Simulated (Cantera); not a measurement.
Standard-state values (1 bar) from the NASA 1993 polynomials, evaluated with Cantera. Values are per mole of reaction as written; species without (g) are pure solids or liquids, kept so even where they would boil at 1 bar.

2 NaI + 2 OH(g) ⇌ 2 NaOH + I₂(g), with ΔH° = -292.3 kJ and ΔS° = -174.6 J/K at 300 K.

Task: How far is the shortcut ΔG° ≈ ΔH°(300 K) − T·ΔS°(300 K) from the full temperature-dependent value at 1475, 1525, 1575, 1625, 1675, 1725, 1775, 1825, 1875 K?

Result: 
| T (K) | shortcut (kJ) | full (kJ) | difference (kJ) | difference in log10 K | condensed phases |
|---|---|---|---|---|---|
| 1475 | -34.8 | -65.7 | 31.0 | -1.10 | NaI(l), NaOH(l) |
| 1525 | -26.0 | -58.1 | 32.0 | -1.10 | NaI(l), NaOH(l) |
| 1575 | -17.3 | -50.4 | 33.1 | -1.10 | NaI(l), NaOH(l) |
| 1625 | -8.6 | -42.8 | 34.2 | -1.10 | NaI(l), NaOH(l) |
| 1675 | 0.1 | -35.1 | 35.3 | -1.10 | NaI(l), NaOH(l) |
| 1725 | 8.9 | -27.5 | 36.4 | -1.10 | NaI(l), NaOH(l) |
| 1775 | 17.6 | -19.9 | 37.5 | -1.10 | NaI(l), NaOH(l) |
| 1825 | 26.3 | -12.2 | 38.6 | -1.10 | NaI(l), NaOH(l) |
| 1875 | 35.1 | -4.6 | 39.7 | -1.10 | NaI(l), NaOH(l) |
The shortcut ignores heat capacities and the phase changes listed.
